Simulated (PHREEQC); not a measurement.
PHREEQC input (ion-association model, wateq4f.dat):

```
SOLUTION_MASTER_SPECIES
  An  An-  0  An  62.0  # stands for a non-complexing anion
SOLUTION_SPECIES
  An- = An-
    -log_k 0
    -gamma 3.0 0
PHASES
  Fix_H+
    H+ = H+
    -log_k 0
SOLUTION 1
  temp 25
  units mmol/kgw
  pH 7 charge
  Cl 0.9646
  Cd 0.48
  Sr 0.0023
  Na 1
  An 1
END
SELECTED_OUTPUT 1
  -reset false
  -pH true
  -pe true
  -ionic_strength true
  -water true
  -totals Cd Cl Na Sr
  -molalities Hfo_wOH Hfo_wOH2+ Hfo_wO- Hfo_sOH Hfo_sOH2+ Hfo_sO- Hfo_sOCd+ Hfo_wOCd+ Hfo_sOHSr+2 Hfo_wOSr+
    Hfo_wOSrOH
  -saturation_indices Cd(OH)2 CdOHCl Halite
USER_PUNCH 1
  -headings sigma psi
  10 PUNCH EDL("sigma", "Hfo"), EDL("psi", "Hfo")
PRINT
  -reset false
USE solution 1
SURFACE 1
  Hfo_wOH 0.00155056 600 0.69
  Hfo_sOH 3.8764e-05
EQUILIBRIUM_PHASES 1
  Fix_H+ -4 HAn 10
    -force_equality true
  O2(g) -0.68 10
END
# ... the last block is repeated for the other 12 points of pH, with NaOH or the acid as the point needs
```

Selected output (columns that matter, 10 of 13 rows; pH added in front):

```
pH	mu	Cd	Cl	Na	Sr	m_Hfo_wOH	m_Hfo_wOH2+	m_Hfo_wO-	m_Hfo_sOH	si_Cd(OH)2	si_CdOHCl	si_Halite	sigma	psi
4	0.0028208	0.00047991	0.0009646	0.001	2.3e-06	0.00085297	0.00067282	2.4772e-05	2.1275e-05	-9.0998	-6.0255	-7.6628	0.15483	0.20072
4.67	0.0026022	0.0004787	0.0009646	0.001	2.3e-06	0.0010476	0.00044661	5.6296e-05	2.5329e-05	-7.7574	-5.3522	-7.661	0.093476	0.17689
6	0.0023327	0.00044119	0.0009646	0.001	2.2999e-06	0.0011794	0.0002246	0.00014187	3.5588e-06	-5.1284	-4.051	-7.6576	0.028387	0.11892
6.67	0.002263	0.00037996	0.0009646	0.001136	2.2998e-06	0.0011415	0.0001557	0.00019171	2.9615e-07	-3.8523	-3.4428	-7.5997	0.014922	0.087857
7.33	0.0021087	0.00018778	0.00096459	0.0015455	2.2992e-06	0.00092077	6.176e-05	0.00031448	5.8561e-08	-2.8367	-3.0805	-7.4587	0.0092022	0.06705
8.67	0.0019716	2.5482e-06	0.00096458	0.0019557	2.2058e-06	0.00060443	1.7073e-05	0.00049022	2.2238e-08	-2.0402	-3.6174	-7.3492	0.0010202	0.0099999
9.33	0.0019947	1.5877e-07	0.00096458	0.0019967	1.2769e-06	0.00058432	1.5376e-05	0.0005087	2.1372e-08	-1.9923	-4.2296	-7.3404	-0.0029078	-0.027223
10	0.0020886	1.5519e-08	0.00096458	0.0021068	1.4086e-07	0.00056077	1.352e-05	0.00053283	2.0493e-08	-1.9363	-4.8441	-7.318	-0.0086645	-0.06461
11.33	0.0043656	6.4617e-09	0.00096458	0.0044667	8.6328e-10	0.00041135	5.618e-06	0.00069	1.5039e-08	-1.555	-5.8018	-7.0096	-0.047112	-0.12869
12	0.01347	4.4087e-08	0.00096458	0.013691	3.2504e-10	0.00018154	8.1652e-07	0.00092464	6.6403e-09	-0.7177	-5.6552	-6.5636	-0.10295	-0.13979
```
